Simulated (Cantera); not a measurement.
What does this Cantera script print?

```python
import numpy as np
import cantera as ct

gas_names = """
    C CF CF2 CF3 CF4 CH CHF3 CH2 CH2F2 CH3 CH3F CH4 C2 C2F2 C2F4 C2H C2HF C2H2,acetylene C2H2,vinylidene
    C2H3,vinyl C2H4 C2H5 C2H6 C3 C3H3,propargyl C3H4,allene C3H4,propyne C3H4,cyclo- C3H5,allyl
    C3H6,propylene C3H6,cyclo- C3H7,n-propyl C3H7,i-propyl C3H8 C4 C4H2 C4H4,1,3-cyclo- C4H6,butadiene
    C4H6,2-butyne C4H6,cyclo- C4H8,1-butene C4H8,cis2-buten C4H8,tr2-butene C4H8,isobutene C4H8,cyclo-
    C4H9,n-butyl C4H9,i-butyl C4H9,s-butyl C4H9,t-butyl C4H10,isobutane C4H10,n-butane C5 C5H6,1,3cyclo-
    C5H8,cyclo- C5H10,1-pentene C5H10,cyclo- C5H11,pentyl C5H11,t-pentyl C5H12,n-pentane C5H12,i-pentane
    CH3C(CH3)2CH3 C6H2 C6H5,phenyl C6H6 C6H10,cyclo- C6H12,1-hexene C6H12,cyclo- C6H13,n-hexyl
    C7H7,benzyl C7H8 C7H14,1-heptene C7H15,n-heptyl C7H16,n-heptane C8H8,styrene C8H10,ethylbenz
    C8H16,1-octene C8H17,n-octyl C8H18,isooctane C8H18,n-octane C9H19,n-nonyl C10H8,naphthale
    C10H21,n-decyl C12H9,o-bipheny C12H10,bipheny F F2 H HF H2 H2F2 H3F3 H4F4 H5F5 H6F6 H7F7
""".split()
cond_names = """
    C(gr) C6H6(L) C7H8(L) C8H18(L),n-octa
""".split()


def load(file, names, dense=False):
    # The tables refer to 1 bar. Condensed volumes are neglected.
    table = {s.name: s for s in ct.Species.list_from_file(file)}
    out = []
    for n in names:
        d = dict(table[n].input_data)
        d["thermo"] = dict(d["thermo"], **{"reference-pressure": 1e5})
        if dense:
            d["equation-of-state"] = {"model": "constant-volume", "density": "1e6 g/cm^3"}
        out.append(ct.Species.from_dict(d))
    return out


gas = ct.Solution(thermo="ideal-gas", species=load("nasa_gas.yaml", gas_names))
cond = {s.name: ct.Solution(thermo="fixed-stoichiometry", species=[s], name=s.name)
        for s in load("nasa_condensed.yaml", cond_names, dense=True)}
atoms = {
    'c-C4F8': {'C': 4, 'F': 8},
    'CH4': {'C': 1, 'H': 4},
    'H2': {'H': 2},
}
top_T = {'C(gr)': 4500}  # K; cautious upper limits of use, not melting points


def equilibrate(T, P, feed):
    n = {}
    for name, mol in feed.items():
        for a, k in atoms[name].items():
            n[a] = n.get(a, 0.0) + k * mol
    gas.TPX = T, P, n
    mass = sum(n.values()) * gas.mean_molecular_weight
    gas.equilibrate("TP")
    valid = [c for c in cond.values() if c.min_temp <= T <= top_T.get(c.name, c.max_temp)]
    mix = ct.Mixture([(gas, mass / gas.mean_molecular_weight)] + [(c, 0.0) for c in valid])
    mix.T, mix.P = T, P
    mix.equilibrate("TP", solver="gibbs", rtol=1e-10, max_steps=50000)
    return mix


results = []
feed = {'c-C4F8': 1, 'CH4': 0.032, 'H2': 0.14}  # mol
P = 12  # Pa
for T in [1475, 1525, 1575, 1625, 1675, 1725, 1775, 1825, 1875, 1925, 1975, 2025]:
    mix = equilibrate(T, P, feed)
    results.append((T, P, feed, dict(zip(mix.species_names, mix.species_moles))))

top = {s: max(r[3][s] / sum(r[3][g] for g in gas_names) for r in results) for s in gas_names}
cols = sorted((s for s in top if top[s] > 0.0001), key=lambda s: -top[s])[:9]
seen = [c for c in cond_names if any(r[3].get(c, 0) > 1e-12 for r in results)]
print("log10 of partial pressures in bar; condensed amounts in mol")
print(f"{'T/K':>10s}" + "".join(f"{s[:9]:>10s}" for s in cols + seen))
for T, P, feed, n in results:
    ng = sum(n[g] for g in gas_names)
    print(f"{T:10.4g}" + "".join(f"{np.log10(max(n[s] / ng * P / 1e5, 1e-99)):10.3f}" for s in cols)
          + "".join(f"{n.get(c, 0):10.4g}" for c in seen))
```

Output:

```
log10 of partial pressures in bar; condensed amounts in mol
       T/K       CF4         F       CF2        HF       CF3        CF     C(gr)
      1475    -4.007    -6.894    -6.538    -4.674    -7.643   -10.776     2.132
      1525    -4.009    -6.527    -6.214    -4.675    -7.381   -10.213     2.129
      1575    -4.013    -6.183    -5.913    -4.677    -7.138    -9.688     2.125
      1625    -4.021    -5.862    -5.633    -4.681    -6.912    -9.195     2.117
      1675    -4.035    -5.562    -5.373    -4.689    -6.706    -8.734     2.104
      1725    -4.059    -5.281    -5.134    -4.702    -6.520    -8.304     2.084
      1775    -4.102    -5.022    -4.919    -4.724    -6.359    -7.902     2.052
      1825    -4.174    -4.784    -4.731    -4.760    -6.231    -7.531     2.009
      1875    -4.294    -4.572    -4.580    -4.815    -6.149    -7.193     1.956
      1925    -4.489    -4.392    -4.478    -4.891    -6.133    -6.893     1.919
      1975    -4.793    -4.250    -4.440    -4.979    -6.206    -6.638     1.962
      2025    -5.220    -4.150    -4.474    -5.056    -6.380    -6.430     2.159
```

Equilibrium computed with Cantera from the NASA thermochemical tables; the gas is ideal and each condensed phase is pure. The feed counts by its element totals alone. Gases not in the tables: C2F6 and larger saturated fluorocarbons.
